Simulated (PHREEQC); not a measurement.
Dissolve 0.023 mol HF, 0.0016 mol (CH3)4NF and 0.011 mol H3PO4 per kg of water at 80 °C. It is in equilibrium with CO2 at log p = -2 (atm). Otherwise closed; pH follows from the charge balance.

The numbers come from PHREEQC with the ion-association model, wateq4f.dat.

| quantity | before | after |
|---|---|---|
| pH | 2.33 | 3.65 |
| ionic strength (mol/kgw) | 0.00664 | 0.0239 |
| HF (mol/kgw) | 0.0228 | 0.0106 |
| H3PO4 (mol/kgw) | 0.00571 | 0.000508 |
| H2PO4- (mol/kgw) | 0.00529 | 0.0105 |
| F- (mol/kgw) | 0.00123 | 0.0128 |

Which change was made?
A) 0.00034 mol/kgw NH4HSO4 added
B) (CH3)4NF from 0.0016 to 0.0008 mol/kgw
C) H3PO4 replaced by K2HPO4 at the same molality
D) temperature from 80 to 50 °C
E) (CH3)4NF left out

C, H3PO4 replaced by K2HPO4 at the same molality

Precipitation was switched off in this run. (CH3)4N+ isn't in the database: it is added as a free cation with an ion size of 4 Å. H3PO4, which wateq4f.dat lacks, is added to it with the constant of phreeqc.dat. Constants without temperature data keep their 25 °C values here.
